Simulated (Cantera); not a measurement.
What does this Cantera script print?

```python
import numpy as np
import cantera as ct

gas_names = [...]  # 93 gases of nasa_gas.yaml made of C, H, N, Ti
cond_names = """
    C(gr) C6H6(L) C7H8(L) C8H18(L),n-octa Ti(a) Ti(b) Ti(L) TiC(s) TiC(L) TiN(s) TiN(L)
""".split()


# ... load() reads the species with a 1 bar reference pressure and builds the phases ...
atoms = {
    'Ti': {'Ti': 1},
    'CH4': {'C': 1, 'H': 4},
    'N2': {'N': 2},
}
top_T = {'C(gr)': 4500}  # K; cautious upper limits of use, not melting points


# ... equilibrate(T, P, feed) seeds the gas with the atoms and calls Mixture.equilibrate('TP', solver="vcs", rtol=1e-11, max_steps=5000) ...
results = []
feed = {'Ti': 1, 'CH4': 0.58, 'N2': 1.4}  # mol
T = 1475  # K
P = 1333.22  # Pa
mix = equilibrate(T, P, feed)
results.append((T, P, feed, dict(zip(mix.species_names, mix.species_moles))))
print(gas.report(threshold=1e-05))
for i in range(1, mix.n_phases):
    print(f"{mix.phase(i).name:16s} {mix.phase_moles(i):12.5e} mol")
```

It prints:

```
       temperature   1475 K
          pressure   1333.2 Pa
           density   0.0014545 kg/m^3
  mean mol. weight   13.38 kg/kmol
   phase of matter   gas

                          1 kg             1 kmol
                     ---------------   ---------------
          enthalpy        2.7262e+06        3.6476e+07  J
   internal energy        1.8096e+06        2.4212e+07  J
           entropy             18498         2.475e+05  J/K
    Gibbs function       -2.4559e+07       -3.2859e+08  J
 heat capacity c_p              2491             33328  J/K
 heat capacity c_v            1869.5             25014  J/K

                      mass frac. Y      mole frac. X     chem. pot. / RT
                     ---------------   ---------------   ---------------
               CH4        1.4718e-05        1.2275e-05           -49.051
                 H        6.3486e-06        8.4267e-05           -11.723
               HCN        0.00088481        0.00043804           -29.435
                H2          0.084801            0.5628           -23.446
                N2           0.91427           0.43666           -31.107
     [  +88 minor]         2.145e-05        1.0862e-05

C(gr)             5.79043e-01 mol
Ti(b)             0.00000e+00 mol
TiC(s)            0.00000e+00 mol
TiN(s)            1.00000e+00 mol
```

Equilibrium computed with Cantera from the NASA thermochemical tables; the gas is ideal and each condensed phase is pure. TiN: taken at fixed stoichiometry.
